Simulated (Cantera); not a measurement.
Cantera with NASA thermochemical tables; ideal gases at 1 bar, condensed phases pure. Values are per mole of reaction as written; species without (g) are pure solids or liquids, kept so even where they would boil at 1 bar. VO: taken at fixed stoichiometry.

2 OH(g) + 2 VO = V₂O₄ + H₂(g)

```csv
T (K),ΔH° (kJ),ΔS° (J/K),ΔG° (kJ),log10 K,condensed phases
1275,…,…,…,…,"VO(s), V₂O₄(s)"
1375,…,…,…,…,"VO(s), V₂O₄(s)"
1475,-624.6,-173.4,-368.9,13.06,"VO(s), V₂O₄(s)"
1575,-624.6,-173.3,-351.6,11.66,"VO(s), V₂O₄(s)"
1675,-624.6,-173.4,-334.2,10.42,"VO(s), V₂O₄(s)"
1775,-624.8,-173.5,-316.9,9.33,"VO(s), V₂O₄(s)"
1875,-511.1,-110.9,-303.2,8.45,"VO(s), V₂O₄(l)"
1975,-508.2,-109.4,-292.2,7.73,"VO(s), V₂O₄(l)"
2075,…,…,…,…,"VO(l), V₂O₄(l)"
2175,-608.8,-158.2,-264.7,6.36,"VO(l), V₂O₄(l)"
2275,…,…,…,…,"VO(l), V₂O₄(l)"
```

Question: What belongs in the gaps?

Answer: 
- 1275, ΔH° (kJ): -625.2
- 1275, ΔS° (J/K): -173.8
- 1275, ΔG° (kJ): -403.6
- 1275, log10 K: 16.54
- 1375, ΔH° (kJ): -624.9
- 1375, ΔS° (J/K): -173.5
- 1375, ΔG° (kJ): -386.3
- 1375, log10 K: 14.67
- 2075, ΔH° (kJ): -614.1
- 2075, ΔS° (J/K): -160.7
- 2075, ΔG° (kJ): -280.6
- 2075, log10 K: 7.06
- 2275, ΔH° (kJ): -603.6
- 2275, ΔS° (J/K): -155.9
- 2275, ΔG° (kJ): -249.0
- 2275, log10 K: 5.72
